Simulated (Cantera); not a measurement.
Input (Python, Cantera) and output of one run.

```python
import numpy as np
import cantera as ct

gas_names = """
    NH3 OH N
""".split()
cond_names = """
    HgO(s) Hg(cr) Hg(L)
""".split()


# ... load() reads the species with a 1 bar reference pressure and builds the phases ...
species = {s.name: s for s in load("nasa_gas.yaml", gas_names) + load("nasa_condensed.yaml", cond_names)}
# Each term lists the table entries of one substance; the one whose range holds T is used.
reactions = {
    'NH3(g) + 3 HgO = 3 Hg + 3 OH(g) + N(g)':
        [(-1, ['NH3']), (-3, ['HgO(s)']), (3, ['Hg(cr)', 'Hg(L)']), (3, ['OH']), (1, ['N'])],
}


def pick(names, T):
    return next(species[n] for n in names if species[n].thermo.min_temp <= T <= species[n].thermo.max_temp)


results = []
for label, terms in reactions.items():
    print(label)
    print("     T/K   dH/kJ  dS/(J/K)   dG/kJ   log10 K")
    for T in [300, 448, 523, 598, 673, 748]:
        used = [(nu, pick(names, T)) for nu, names in terms]
        dH = sum(nu * s.thermo.h(T) for nu, s in used) / 1e6
        dS = sum(nu * s.thermo.s(T) for nu, s in used) / 1e3
        dG = dH - T * dS / 1e3
        logK = -dG * 1e6 / (ct.gas_constant * T * np.log(10))
        results.append((label, T, dH, dS, dG, logK, [s.name for _, s in used]))
        print(f"{T:8g} {dH:8.1f} {dS:8.1f} {dG:8.1f} {logK:8.2f}")
```

It prints:

```
NH3(g) + 3 HgO = 3 Hg + 3 OH(g) + N(g)
     T/K   dH/kJ  dS/(J/K)   dG/kJ   log10 K
     300    909.1    529.1    750.3  -130.64
     448    911.0    534.7    671.4   -78.29
     523    910.7    534.1    631.4   -63.06
     598    909.7    532.4    591.4   -51.65
     673    908.2    530.0    551.5   -42.81
     748    906.3    527.3    511.9   -35.74
```

Source: NASA polynomial tables (part measured, part estimated), evaluated in Cantera. Condensed species are held in their standard states even where they would react or evaporate.
